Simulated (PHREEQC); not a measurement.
PHREEQC input (ion-association model, wateq4f.dat):

```
SOLUTION 1
  temp 20
  units mol/kgw
  pH 7 charge
  F 0.806
  N(-3) 0.352
  Si 0.051
  B 0.00025
  S(6) 9.1e-05
  C(4) 1 CO2(g) -2
END
```

Output (species under 1e-10 mol/kgw left out):

```
Initial solution 1.

-----------------------------Solution composition------------------------------

	Elements           Molality       Moles

	B                 2.500e-04   2.500e-04
	C(4)              3.574e-04   3.574e-04  Equilibrium with CO2(g)
	F                 8.060e-01   8.060e-01
	N(-3)             3.520e-01   3.520e-01
	S(6)              9.100e-05   9.100e-05
	Si                5.100e-02   5.100e-02

----------------------------Description of solution----------------------------

                                       pH  =   3.147      Charge balance
                                       pe  =   4.000
                        Activity of water  =   0.987
                 Ionic strength (mol/kgw)  =   4.039e-01
                       Mass of water (kg)  =   1.000e+00
                 Total alkalinity (eq/kg)  =  -4.542e-01
                       Total CO2 (mol/kg)  =   3.574e-04
                       Temperature (°C)  =  20.00
                  Electrical balance (eq)  =  -1.648e-12
 Percent error, 100*(Cat-|An|)/(Cat+|An|)  =  -0.00
                               Iterations  =  15
                                  Total H  = 1.126699e+02
                                  Total O  = 5.550730e+01

----------------------------Distribution of species----------------------------

                                               Log       Log       Log    mole V
   Species          Molality    Activity  Molality  Activity     Gamma  cm³/mol

   H+              9.221e-04   7.128e-04    -3.035    -3.147    -0.112      0.00
   H2O             5.551e+01   9.865e-01     1.744    -0.006     0.000     18.05
B             2.500e-04
   BF4-            2.493e-04   1.532e-04    -3.603    -3.815    -0.211     (0)
   BF3OH-          7.291e-07   4.482e-07    -6.137    -6.349    -0.211     (0)
   BF2(OH)2-       7.269e-09   4.468e-09    -8.139    -8.350    -0.211     (0)
C(4)          3.574e-04
   CO2             3.571e-04   3.919e-04    -3.447    -3.407     0.040     (0)
   HCO3-           3.189e-07   2.251e-07    -6.496    -6.648    -0.151     (0)
F             8.060e-01
   F-              1.770e-01   1.154e-01    -0.752    -0.938    -0.186     (0)
   HF              1.028e-01   1.128e-01    -0.988    -0.948     0.040     (0)
   HF2-            7.348e-02   4.789e-02    -1.134    -1.320    -0.186     (0)
   SiF6-2          5.100e-02   1.196e-02    -1.292    -1.922    -0.630     (0)
   H2F2            3.612e-02   3.964e-02    -1.442    -1.402     0.040     (0)
   BF4-            2.493e-04   1.532e-04    -3.603    -3.815    -0.211     (0)
   BF3OH-          7.291e-07   4.482e-07    -6.137    -6.349    -0.211     (0)
   BF2(OH)2-       7.269e-09   4.468e-09    -8.139    -8.350    -0.211     (0)
N(-3)         3.520e-01
   NH4+            3.520e-01   2.578e-01    -0.454    -0.589    -0.135     (0)
   NH4SO4-         4.675e-05   3.253e-05    -4.330    -4.488    -0.157     (0)
   NH3             1.439e-07   1.439e-07    -6.842    -6.842     0.000     (0)
S(6)          9.100e-05
   NH4SO4-         4.675e-05   3.253e-05    -4.330    -4.488    -0.157     (0)
   SO4-2           4.336e-05   9.796e-06    -4.363    -5.009    -0.646     (0)
   HSO4-           8.940e-07   6.101e-07    -6.049    -6.215    -0.166     (0)
Si            5.100e-02
   SiF6-2          5.100e-02   1.196e-02    -1.292    -1.922    -0.630     (0)

------------------------------Saturation indices-------------------------------

  Phase               SI** log IAP   log K(293 K,   1 atm)

  Chalcedony      -10.49    -14.10   -3.61  SiO2
  CO2(g)           -2.00     -3.41   -1.41  CO2
  Cristobalite    -10.45    -14.10   -3.66  SiO2
  H2(g)           -14.29    -17.42   -3.13  H2
  H2O(g)           -1.65     -0.01    1.64  H2O
  NH3(g)           -8.71     -6.84    1.87  NH3
  O2(g)           -56.33    -59.19   -2.85  O2
  Quartz          -10.05    -14.10   -4.06  SiO2
  Silicagel       -11.03    -14.10   -3.07  SiO2
  SiO2(a)         -11.35    -14.10   -2.75  SiO2

**For a gas, SI = log10(fugacity). Fugacity = pressure * phi / 1 atm.
  For ideal gases, phi = 1.
```

This is a speciation only: nothing precipitates in the calculation. Species that the database lacks are ignored. wateq4f.dat counts part of the HF as a dimer, H2F2, which phreeqc.dat doesn't know; its constant is uncertain. SiF6-2 is the database's only silicon fluoride. Real BF4- forms and hydrolyses slowly; the run takes it at equilibrium. Rows of some solids may be left out of the saturation table. The pe isn't typed and stays at its default of 4, so the indices of metals, sulfur and redox gases mean little.
